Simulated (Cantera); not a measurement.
## Reactions in the system B-N-O

Standard-state values (1 bar) from the NASA 1993 polynomials, evaluated with Cantera. Values are per mole of reaction as written; species without (g) are pure solids or liquids, kept so even where they would boil at 1 bar.

O3(g) + 2 B ⇌ B2O3(g)

```tsv
T (K)	ΔH° (kJ)	ΔS° (J/K)	ΔG° (kJ)	log10 K
1123	-983.2	26.5	-1013.0	47.11
1173	-983.7	26.1	-1014.3	45.16
1223	-984.2	25.6	-1015.5	43.37
1273	-984.7	25.3	-1016.8	41.72
1323	-985.2	24.9	-1018.1	40.19
1373	-985.7	24.5	-1019.3	38.78
1423	-986.2	24.1	-1020.5	37.46
1473	-986.8	23.7	-1021.7	36.23
1523	-987.4	23.3	-1022.9	35.08
1573	-988.1	22.9	-1024.0	34.00
```

B2O3(g) + 3 N2O(g) ⇌ 6 NO(g) + 2 B

```csv
T (K),ΔH° (kJ),ΔS° (J/K),ΔG° (kJ),log10 K
1123,1137.7,334.1,762.4,-35.46
1173,1137.3,333.8,745.8,-33.21
1223,1136.8,333.4,729.1,-31.14
1273,1136.4,333.1,712.4,-29.23
1323,1136.0,332.7,695.8,-27.47
1373,1135.5,332.4,679.1,-25.84
1423,1135.1,332.1,662.5,-24.32
1473,1134.6,331.8,645.9,-22.91
1523,1134.2,331.5,629.3,-21.58
1573,1133.7,331.2,612.8,-20.35
```
